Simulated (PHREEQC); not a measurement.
Dissolve 4 mmol/kgw KOH, 0.022 mmol/kgw H4SiO4 and 1.3 mmol/kgw K3PO4 at 25 °C. Closed to the air; pH follows from the charge balance.

Model: ion-association model, phreeqc.dat, run in PHREEQC.

Problem. Give the saturation index SI = log(IAP/K) of Chalcedony (SiO2), Quartz (SiO2), SiO2(a) (SiO2), before anything precipitates. Which could form?

Solution. Chalcedony -2.99; Quartz -2.56; SiO2(a) -3.83. All of them are undersaturated. (pH 11.64.)

A positive SI says that a solid can form, not how fast.
